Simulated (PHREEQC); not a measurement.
NaOH is added in steps, without added water, to 1 kg of water holding 0.016 mol HF, 0.28 mol KF and 8.3e-07 mol H4SiO4, at 20 °C. Oxygen alone is held at its pressure in air (log pO2 = -0.68). The system is closed to CO2. The run lets SiO2(a) precipitate or redissolve, and no other solid.

Base run: PHREEQC, ion-association model, phreeqc.dat. Each further column changes one thing. The table gives H4SiO4 (mol/kgw).

```json
[
 {"NaOH added (mol)": "0", "base": "0", "diluted 10-fold with water": "…", "H4SiO4 from 8.3e-07 to 8.3e-08 mol/kgw": "0", "temperature from 20 to 30 °C": "0", "no solid may form": "0"},
 {"NaOH added (mol)": "0.00255", "base": "0", "diluted 10-fold with water": "4.53e-9", "H4SiO4 from 8.3e-07 to 8.3e-08 mol/kgw": "0", "temperature from 20 to 30 °C": "1.89e-14", "no solid may form": "0"},
 {"NaOH added (mol)": "0.0051", "base": "0", "diluted 10-fold with water": "1.25e-9", "H4SiO4 from 8.3e-07 to 8.3e-08 mol/kgw": "0", "temperature from 20 to 30 °C": "…", "no solid may form": "0"},
 {"NaOH added (mol)": "0.00765", "base": "2.11e-14", "diluted 10-fold with water": "…", "H4SiO4 from 8.3e-07 to 8.3e-08 mol/kgw": "0", "temperature from 20 to 30 °C": "…", "no solid may form": "2.11e-14"},
 {"NaOH added (mol)": "0.00935", "base": "5.24e-14", "diluted 10-fold with water": "5.47e-10", "H4SiO4 from 8.3e-07 to 8.3e-08 mol/kgw": "0", "temperature from 20 to 30 °C": "3.14e-13", "no solid may form": "5.24e-14"},
 {"NaOH added (mol)": "0.0119", "base": "3.62e-13", "diluted 10-fold with water": "…", "H4SiO4 from 8.3e-07 to 8.3e-08 mol/kgw": "…", "temperature from 20 to 30 °C": "2.17e-12", "no solid may form": "3.62e-13"},
 {"NaOH added (mol)": "0.01445", "base": "1.77e-11", "diluted 10-fold with water": "3.16e-10", "H4SiO4 from 8.3e-07 to 8.3e-08 mol/kgw": "1.76e-12", "temperature from 20 to 30 °C": "1.06e-10", "no solid may form": "1.77e-11"},
 {"NaOH added (mol)": "0.017", "base": "4.09e-8", "diluted 10-fold with water": "2.58e-10", "H4SiO4 from 8.3e-07 to 8.3e-08 mol/kgw": "4.09e-9", "temperature from 20 to 30 °C": "…", "no solid may form": "4.09e-8"}
]
```

Q: Some entries are withheld; supply them.

A: 
- 0, diluted 10-fold with water: 2.90e-11
- 0.0051, temperature from 20 to 30 °C: 4.37e-14
- 0.00765, diluted 10-fold with water: 7.11e-10
- 0.00765, temperature from 20 to 30 °C: 1.26e-13
- 0.0119, diluted 10-fold with water: 4.03e-10
- 0.0119, H4SiO4 from 8.3e-07 to 8.3e-08 mol/kgw: 3.61e-14
- 0.017, temperature from 20 to 30 °C: 6.05e-8

SiF6-2 is the database's only silicon fluoride.
